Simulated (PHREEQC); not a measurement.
Part of a PHREEQC output (ion-association model, wateq4f.dat) (species under 1e-09 mol/kgw left out):

```
Initial solution 1.

-----------------------------Solution composition------------------------------

	Elements           Molality       Moles

	I                 6.900e-03   6.900e-03
	K                 5.000e-03   5.000e-03
	N(-3)             2.300e-01   2.300e-01
	Na                2.900e-03   2.900e-03
	S(-2)             2.300e-01   2.300e-01

----------------------------Description of solution----------------------------

                                       pH  =   8.203      Charge balance
                                       pe  =   4.000
                        Activity of water  =   0.992
                 Ionic strength (mol/kgw)  =   2.275e-01
                       Mass of water (kg)  =   1.000e+00
                 Total alkalinity (eq/kg)  =   2.310e-01
                       Temperature (°C)  =  20.00
                  Electrical balance (eq)  =   1.905e-15
 Percent error, 100*(Cat-|An|)/(Cat+|An|)  =   0.00
                               Iterations  =   6
                                  Total H  = 1.121614e+02
                                  Total O  = 5.550622e+01

----------------------------Distribution of species----------------------------

                                               Log       Log       Log    mole V
   Species          Molality    Activity  Molality  Activity     Gamma  cm³/mol

   OH-             1.539e-06   1.075e-06    -5.813    -5.969    -0.156     (0)
   H+              7.893e-09   6.266e-09    -8.103    -8.203    -0.100      0.00
   H2O             5.551e+01   9.919e-01     1.744    -0.004     0.000     18.05
I             6.900e-03
   I-              6.900e-03   5.129e-03    -2.161    -2.290    -0.129     (0)
K             5.000e-03
   K+              5.000e-03   3.519e-03    -2.301    -2.454    -0.153     (0)
N(-3)         2.300e-01
   NH4+            2.196e-01   1.633e-01    -0.658    -0.787    -0.129     (0)
   NH3             1.036e-02   1.036e-02    -1.984    -1.984     0.000     (0)
Na            2.900e-03
   Na+             2.900e-03   2.143e-03    -2.538    -2.669    -0.131     (0)
S(-2)         2.300e-01
   HS-             2.206e-01   1.541e-01    -0.656    -0.812    -0.156     (0)
   H2S             9.374e-03   9.878e-03    -2.028    -2.005     0.023     (0)
   S-2             7.296e-06   2.096e-06    -5.137    -5.679    -0.542     (0)

------------------------------Saturation indices-------------------------------

  Phase               SI** log IAP   log K(293 K,   1 atm)

  H2(g)           -24.41    -27.53   -3.13  H2
  H2O(g)           -1.65     -0.00    1.64  H2O
  H2S(g)           -1.07     -2.01   -0.94  H2S
  NH3(g)           -3.86     -1.98    1.87  NH3
  O2(g)           -36.11    -38.96   -2.85  O2
  Sulfur           17.45      2.32  -15.12  S

**For a gas, SI = log10(fugacity). Fugacity = pressure * phi / 1 atm.
  For ideal gases, phi = 1.
```

Q: What share of the S does its main species hold, and what mean charge does dissolved S carry?

A: HS- holds 96 % of the S; over all its species the charge per S is -0.96.

Precipitation was switched off in this run. The polysulfide entries of wateq4f.dat were taken out for this run. Rows of some solids may be left out of the saturation table. The pe isn't typed and stays at its default of 4, so the indices of metals, sulfur and redox gases mean little.
